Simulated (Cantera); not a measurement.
Input (Python, Cantera):

```python
import numpy as np
import cantera as ct

gas = ct.Solution("gri30.yaml")


def delay(T, t_max=10):
    gas.TPX = T, 101325, {'C2H4': 1, 'O2': 4.05, 'N2': 15.2}
    reactor = ct.IdealGasConstPressureReactor(gas, clone=False)
    net = ct.ReactorNet([reactor])
    net.rtol, net.atol = 1e-8, 1e-16
    while net.time < t_max:
        t_old, T_old = net.time, reactor.T
        net.step()
        if reactor.T > T + 400:  # ignition: a rise of 400 K
            return t_old + (T + 400 - T_old) / (reactor.T - T_old) * (net.time - t_old)
    return np.nan


taus = []
for T in [1175, 1250, 1325, 1400, 1475, 1550, 1625, 1700, 1775, 1850]:
    taus.append(delay(T))
    print(f"T0 = {T:6g} K   tau = {taus[-1]:.4e} s")
```

Output:

```
T0 =   1175 K   tau = 6.5840e-04 s
T0 =   1250 K   tau = 1.7850e-04 s
T0 =   1325 K   tau = 9.0644e-05 s
T0 =   1400 K   tau = 5.6832e-05 s
T0 =   1475 K   tau = 3.9425e-05 s
T0 =   1550 K   tau = 2.9053e-05 s
T0 =   1625 K   tau = 2.2300e-05 s
T0 =   1700 K   tau = 1.7627e-05 s
T0 =   1775 K   tau = 1.4245e-05 s
T0 =   1850 K   tau = 1.1708e-05 s
```

Cantera simulation using GRI-Mech 3.0 (53 species, 325 reactions); the numbers are that mechanism's predictions, not measurements. GRI-Mech 3.0 was tuned for natural gas; its chemistry of ethylene as a main component is partial and can be far from experiment. Where the delays flatten at high temperature, the 400 K rule measures the pace of heat release, not the induction time.
